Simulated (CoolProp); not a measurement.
The fluid at 381.86 K and 4.96 MPa expands adiabatically to 0.981 MPa with isentropic efficiency 0.9. The same conditions are run with several fluids, on thermodynamics alone (safety and materials aside).

Computed with CoolProp (reference Helmholtz-energy equation of state of each fluid (CHF3 (R23): Penoncello 2003; sulfur hexafluoride: Guder 2009; R134a: Tillner-Roth 1994; R13: Platzer 1990; R227EA: Lemmon 2016)). The equations of Platzer and Polt are older, rougher fits.

Problem. Rank CHF3 (R23), sulfur hexafluoride, R134a, R13, R227EA by work (kJ/kg), highest first.

Solution. CHF3 (R23) (50.3), R13 (33.8), sulfur hexafluoride (24.2), R134a (16.1), R227EA (8.34)

| fluid | final temperature (K) | final phase | final density (kg/m³) |
|---|---|---|---|
| CHF3 (R23) | 293.6 | gas | 30.7 |
| sulfur hexafluoride | 326.1 | gas | 57.8 |
| R134a | 311.8 | two-phase, vapour fraction 0.699 | 67.8 |
| R13 | 307.9 | gas | 43.7 |
| R227EA | 325.8 | two-phase, vapour fraction 0.720 | 109 |
